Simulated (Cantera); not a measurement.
A perfectly stirred reactor is fed with C2H4 : O2 : N2 = 1 : 6.12 : 23 (molar parts), at 5.00 bar; it is adiabatic with a 525 K inlet, and is followed from long to short residence time, starting on the burning branch (τ in s: 0.024, 0.012, 0.0056, 0.0027, 0.0013, 0.00062, 0.0003, 0.00014, 7e-05, 3.4e-05, 1.6e-05, 7.8e-06, 3.8e-06).

Detailed kinetics in Cantera: GRI-Mech 3.0 (53 species, 325 reactions). GRI-Mech 3.0 was tuned for natural gas; its chemistry of ethylene as a main component is partial and can be far from experiment.

Task: Predict: blow-out, bracketed by the residence times tried; x(C2H4) at τ = 24.0 ms; x(O2) at τ = 24.0 ms; x(C2H2) at τ = 24.0 ms; x(CH4) at τ = 24.0 ms; x(HO2) at τ = 24.0 ms; x(C2H4) at τ = 0.300 ms; x(O2) at τ = 0.300 ms; x(C2H2) at τ = 0.300 ms; x(CH4) at τ = 0.300 ms; x(HO2) at τ = 0.300 ms.

Result: 
| Quantity | Value |
|---|---|
| blow-out, bracketed by the residence times tried | burning at 0.140 ms, out at 70.0 µs |
| x(C2H4) at τ = 24.0 ms | 9.22e-6 |
| x(O2) at τ = 24.0 ms | 0.104 |
| x(C2H2) at τ = 24.0 ms | 3.10e-6 |
| x(CH4) at τ = 24.0 ms | 1.18e-7 |
| x(HO2) at τ = 24.0 ms | 2.77e-6 |
| x(C2H4) at τ = 0.300 ms | 0.000141 |
| x(O2) at τ = 0.300 ms | 0.107 |
| x(C2H2) at τ = 0.300 ms | 1.17e-5 |
| x(CH4) at τ = 0.300 ms | 2.94e-6 |
| x(HO2) at τ = 0.300 ms | 4.54e-5 |
